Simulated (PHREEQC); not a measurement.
# Acid mine or pickling water (model solution)

Synthetic water in mmol/kgw, 20 °C, pH 1.86, pe 12.9:

```json
[
 {"constituent": "Na", "mmol/kgw": "131"},
 {"constituent": "K", "mmol/kgw": "0.666"},
 {"constituent": "Ca", "mmol/kgw": "6.56"},
 {"constituent": "Mg", "mmol/kgw": "1.83"},
 {"constituent": "Cl", "mmol/kgw": "43"},
 {"constituent": "S(6)", "mmol/kgw": "64.9"},
 {"constituent": "Ba", "mmol/kgw": "0.02"},
 {"constituent": "Cu(2)", "mmol/kgw": "2.39"},
 {"constituent": "Cd", "mmol/kgw": "0.056"},
 {"constituent": "Mn(2)", "mmol/kgw": "0.74"}
]
```

Cl is adjusted to close the charge balance.
Valence states are taken as typed.

Equilibrium calculation in PHREEQC: ion-association model, wateq4f.dat.

```
Quantity                  Value
----------------  -------------
ionic strength    0.199 mol/kgw
total alkalinity   -35.1 meq/kg
```

```csv
species,molality,activity,log γ
Na+,0.125,0.0929,-0.128
Cl-,0.0601,0.0429,-0.146
SO4-2,0.0361,0.0107,-0.530
HSO4-,0.0176,0.0129,-0.136
H+,0.0173,0.0138,-0.097
NaSO4-,0.00643,0.00481,-0.126
Ca+2,0.00387,0.00126,-0.489
```

This is a speciation only: nothing precipitates in the calculation. Saturation is exceeded, for instance for Barite; the values hold only as long as no solid forms.
